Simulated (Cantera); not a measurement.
A Cantera script and what it prints.

```python
import numpy as np
import cantera as ct

gas_names = [...]  # 136 gases of nasa_gas.yaml made of C, H, N, O
cond_names = """
    C(gr) C6H6(L) C7H8(L) C8H18(L),n-octa H2O(s) H2O(L)
""".split()


# ... load() reads the species with a 1 bar reference pressure and builds the phases ...
atoms = {
    'C2H2': {'C': 2, 'H': 2},
    'O2': {'O': 2},
    'N2': {'N': 2},
}
top_T = {'C(gr)': 4500}  # K; cautious upper limits of use, not melting points


# ... equilibrate(T, P, feed) seeds the gas with the atoms and calls Mixture.equilibrate('TP', solver="vcs", rtol=1e-11, max_steps=5000) ...
results = []
T = 2525  # K
P = 900000  # Pa
for m in [0.75, 1.7, 2.7, 3.7, 4.7, 5.7, 6.7, 7.7, 8.6, 9.6, 11, 12, 13]:
    feed = {'C2H2': 1, 'O2': 0.012, 'N2': m}  # mol
    mix = equilibrate(T, P, feed)
    results.append((T, P, feed, dict(zip(mix.species_names, mix.species_moles))))

top = {s: max(r[3][s] / sum(r[3][g] for g in gas_names) for r in results) for s in gas_names}
cols = sorted((s for s in top if top[s] > 0.001), key=lambda s: -top[s])[:8]
seen = [c for c in cond_names if any(r[3].get(c, 0) > 1e-12 for r in results)]
print("log10 of partial pressures in bar; condensed amounts in mol")
print(f"{'n(N2)':>10s}" + "".join(f"{s[:9]:>10s}" for s in cols + seen))
for T, P, feed, n in results:
    ng = sum(n[g] for g in gas_names)
    print(f"{feed['N2']:10.4g}" + "".join(f"{np.log10(max(n[s] / ng * P / 1e5, 1e-99)):10.3f}" for s in cols)
          + "".join(f"{n.get(c, 0):10.4g}" for c in seen))
```

Output:

```
log10 of partial pressures in bar; condensed amounts in mol
     n(N2)        N2        H2       HCN        CO         H C2H2,acet       HNC     C(gr)
      0.75     0.558     0.680    -0.504    -0.916    -1.212    -1.241    -1.423     1.882
       1.7     0.735     0.485    -0.513    -1.102    -1.310    -1.435    -1.432     1.848
       2.7     0.803     0.343    -0.550    -1.238    -1.381    -1.577    -1.469     1.822
       3.7     0.838     0.234    -0.587    -1.341    -1.435    -1.686    -1.506       1.8
       4.7     0.860     0.146    -0.620    -1.424    -1.479    -1.774    -1.539     1.782
       5.7     0.874     0.072    -0.650    -1.494    -1.516    -1.848    -1.569     1.765
       6.7     0.885     0.008    -0.676    -1.554    -1.548    -1.913    -1.596      1.75
       7.7     0.893    -0.049    -0.701    -1.607    -1.577    -1.969    -1.620     1.736
       8.6     0.899    -0.094    -0.721    -1.650    -1.600    -2.015    -1.640     1.725
       9.6     0.904    -0.141    -0.741    -1.692    -1.623    -2.061    -1.660     1.713
        11     0.910    -0.199    -0.767    -1.746    -1.652    -2.119    -1.686     1.697
        12     0.913    -0.236    -0.785    -1.781    -1.670    -2.157    -1.704     1.686
        13     0.916    -0.271    -0.801    -1.813    -1.688    -2.192    -1.720     1.676
```

Cantera equilibrium calculation (NASA polynomials, part measured and part estimated; ideal gas, pure solids and liquids).
